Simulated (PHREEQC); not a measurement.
PHREEQC input (ion-association model, phreeqc.dat):

```
SOLUTION 1
  temp 25
  units mmol/kgw
  pH 7 charge
  Cl 80.6
  K 74
  Mg 3.3
END
USE solution 1
INCREMENTAL_REACTIONS true
KINETICS 1
  Pyrite
    -m0 0.039
    -parms -0.2 0.67 0.5 -0.11
  -steps 31250 31250 31250 31250 31200 31300 31300 31200 31200 31300 31300 31200 31200 31300 31300 31200
  -cvode true
EQUILIBRIUM_PHASES 1
  O2(g) -0.68 10
SELECTED_OUTPUT 1
  -reset false
  -pH true
  -pe true
  -ionic_strength true
  -water true
  -kinetic_reactants Pyrite
  -totals Cl Fe K Mg S Fe(2) Fe(3) S(-2) S(6)
  -molalities H+ Mg+2 K+ Fe+2 Cl- SO4-2 OH- O2 HSO4- S-2
    HS- H2S MgOH+ MgSO4 KSO4- FeOH+ Fe(OH)3- FeCl+ FeSO4 FeHSO4+
    Fe(HS)2 Fe(HS)3- Fe+3 FeOH+2 Fe(OH)2+ Fe(OH)3 Fe(OH)4- Fe(OH)2 Fe2(OH)2+4 Fe3(OH)4+5
    FeCl+2 FeCl2+ FeCl3 FeSO4+ FeHSO4+2 Fe(SO4)2-
  -saturation_indices Pyrite Fe(OH)3(a) Sylvite Jarosite-K
PRINT
  -reset false
END
```

Selected output (columns that matter, 16 of 16 rows; time (s) added in front):

```
time (s)	pH	mu	Fe	S	m_H+	m_Mg+2	m_K+	m_SO4-2	m_OH-	si_Pyrite	si_Fe(OH)3(a)	si_Jarosite-K	k_Pyrite	dk_Pyrite
31250	5.9916	0.083902	3.9095e-07	7.819e-07	1.2246e-06	0.0032999	0.074	5.8919e-07	1.2779e-08	-242.72	0.2206	-7.9339	0.039	-3.9095e-07
62500	5.7279	0.083903	7.3593e-07	1.4719e-06	2.2473e-06	0.0032999	0.074	1.1091e-06	6.9634e-09	-241.09	0.2476	-6.5126	0.038999	-3.4498e-07
93750	5.5719	0.083905	1.0633e-06	2.1267e-06	3.2185e-06	0.0032998	0.074	1.6025e-06	4.8623e-09	-240.14	0.256	-5.6995	0.038999	-3.2741e-07
125000	5.461	0.083906	1.3799e-06	2.7598e-06	4.1555e-06	0.0032997	0.074	2.0795e-06	3.7659e-09	-239.47	0.2598	-5.129	0.038999	-3.1657e-07
156200	5.3749	0.083908	1.6886e-06	3.3772e-06	5.0667e-06	0.0032997	0.073999	2.5446e-06	3.0886e-09	-238.94	0.2616	-4.69	0.038998	-3.0866e-07
187500	5.3042	0.083909	1.9924e-06	3.9848e-06	5.9613e-06	0.0032996	0.073999	3.0023e-06	2.6252e-09	-238.52	0.2624	-4.3319	0.038998	-3.0383e-07
218800	5.2446	0.083911	2.2915e-06	4.5829e-06	6.8393e-06	0.0032996	0.073999	3.4529e-06	2.2881e-09	-238.16	0.2627	-4.0306	0.038998	-2.9904e-07
250000	5.1931	0.083912	2.5855e-06	5.171e-06	7.7005e-06	0.0032995	0.073999	3.8959e-06	2.0323e-09	-237.85	0.2627	-3.7715	0.038997	-2.9406e-07
281200	5.1477	0.083913	2.8761e-06	5.7522e-06	8.5492e-06	0.0032994	0.073999	4.3337e-06	1.8305e-09	-237.57	0.2624	-3.5436	0.038997	-2.9058e-07
312500	5.107	0.083915	3.1645e-06	6.3291e-06	9.3894e-06	0.0032994	0.073999	4.7682e-06	1.6667e-09	-237.33	0.2619	-3.3398	0.038997	-2.8844e-07
343800	5.0702	0.083916	3.4502e-06	6.9005e-06	1.0219e-05	0.0032993	0.073999	5.1985e-06	1.5313e-09	-237.1	0.2614	-3.1561	0.038997	-2.857e-07
375000	5.0367	0.083918	3.7326e-06	7.4651e-06	1.1038e-05	0.0032993	0.073999	5.6238e-06	1.4178e-09	-236.9	0.2607	-2.9894	0.038996	-2.8232e-07
406200	5.006	0.083919	4.0126e-06	8.0253e-06	1.1847e-05	0.0032992	0.073999	6.0457e-06	1.3209e-09	-236.72	0.26	-2.8365	0.038996	-2.8009e-07
437500	4.9774	0.08392	4.2916e-06	8.5831e-06	1.2652e-05	0.0032992	0.073999	6.4658e-06	1.2369e-09	-236.55	0.2592	-2.6948	0.038996	-2.7893e-07
468800	4.9509	0.083921	4.5686e-06	9.1372e-06	1.3449e-05	0.0032991	0.073999	6.883e-06	1.1636e-09	-236.39	0.2585	-2.5632	0.038995	-2.7702e-07
500000	4.9262	0.083923	4.843e-06	9.686e-06	1.4236e-05	0.0032991	0.073999	7.2962e-06	1.0993e-09	-236.24	0.2576	-2.4409	0.038995	-2.7439e-07
```

Along this series the solution becomes supersaturated in solids that the run did not let form, among them Fe(OH)3(a).
